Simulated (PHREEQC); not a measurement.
Part of a PHREEQC output (ion-association model, wateq4f.dat) (species under 1e-09 mol/kgw left out):

```
Initial solution 1.

-----------------------------Solution composition------------------------------

	Elements           Molality       Moles

	Mg                1.300e-02   1.300e-02
	S(6)              6.682e-02   6.682e-02
	Zn                8.200e-04   8.200e-04

----------------------------Description of solution----------------------------

                                       pH  =   1.287      Charge balance
                                       pe  =   4.000
                        Activity of water  =   0.998
                 Ionic strength (mol/kgw)  =   1.067e-01
                       Mass of water (kg)  =   1.000e+00
                 Total alkalinity (eq/kg)  =  -1.060e-01
                       Temperature (°C)  =  25.00
                  Electrical balance (eq)  =  -4.949e-17
 Percent error, 100*(Cat-|An|)/(Cat+|An|)  =  -0.00
                               Iterations  =  10
                                  Total H  = 1.111184e+02
                                  Total O  = 5.577350e+01

----------------------------Distribution of species----------------------------

                                               Log       Log       Log    mole V
   Species          Molality    Activity  Molality  Activity     Gamma  cm³/mol

   H+              6.273e-02   5.161e-02    -1.203    -1.287    -0.085      0.00
   H2O             5.551e+01   9.977e-01     1.744    -0.001     0.000     18.07
Mg            1.300e-02
   Mg+2            8.078e-03   3.232e-03    -2.093    -2.490    -0.398     (0)
   MgSO4           4.922e-03   5.045e-03    -2.308    -2.297     0.011     (0)
S(6)          6.682e-02
   HSO4-           4.327e-02   3.340e-02    -1.364    -1.476    -0.112     (0)
   SO4-2           1.825e-02   6.657e-03    -1.739    -2.177    -0.438     (0)
   MgSO4           4.922e-03   5.045e-03    -2.308    -2.297     0.011     (0)
   ZnSO4           2.906e-04   2.978e-04    -3.537    -3.526     0.011     (0)
   Zn(SO4)2-2      4.408e-05   1.611e-05    -4.356    -4.793    -0.437     (0)
Zn            8.200e-04
   Zn+2            4.853e-04   1.908e-04    -3.314    -3.719    -0.405     (0)
   ZnSO4           2.906e-04   2.978e-04    -3.537    -3.526     0.011     (0)
   Zn(SO4)2-2      4.408e-05   1.611e-05    -4.356    -4.793    -0.437     (0)

------------------------------Saturation indices-------------------------------

  Phase               SI** log IAP   log K(298 K,   1 atm)

  Bianchite        -4.14     -5.90   -1.76  ZnSO4:6H2O
  Brucite         -16.76      0.08   16.84  Mg(OH)2
  Epsomite         -2.53     -4.67   -2.14  MgSO4:7H2O
  Goslarite        -3.94     -5.90   -1.96  ZnSO4:7H2O
  H2(g)           -10.57    -13.72   -3.15  H2
  H2O(g)           -1.51     -0.00    1.51  H2O
  O2(g)           -62.04    -64.93   -2.89  O2
  Zincite(c)      -12.29     -1.15   11.14  ZnO
  Zincosite        -8.91     -5.90    3.01  ZnSO4
  Zn(OH)2-a       -13.60     -1.15   12.45  Zn(OH)2
  Zn(OH)2-b       -12.90     -1.15   11.75  Zn(OH)2
  Zn(OH)2-c       -13.35     -1.15   12.20  Zn(OH)2
  Zn(OH)2-e       -12.65     -1.15   11.50  Zn(OH)2
  Zn(OH)2-g       -12.86     -1.15   11.71  Zn(OH)2
  Zn2(OH)2SO4     -14.54     -7.04    7.50  Zn2(OH)2SO4
  Zn3O(SO4)2      -31.96    -12.94   19.02  ZnO:2ZnSO4
  Zn4(OH)6SO4     -37.74     -9.34   28.40  Zn4(OH)6SO4
  ZnMetal         -37.48    -11.72   25.76  Zn
  ZnO(a)          -12.46     -1.15   11.31  ZnO
  ZnSO4:H2O        -5.33     -5.90   -0.57  ZnSO4:H2O

**For a gas, SI = log10(fugacity). Fugacity = pressure * phi / 1 atm.
  For ideal gases, phi = 1.
```

What share of the Mg does its main species hold, and what mean charge does dissolved Mg carry?

Mg+2 holds 62 % of the Mg; over all its species the charge per Mg is 1.24.

No solid was allowed to form. Species that the database lacks are ignored. Rows of some solids may be left out of the saturation table. The pe isn't typed and stays at its default of 4, so the indices of metals, sulfur and redox gases mean little.
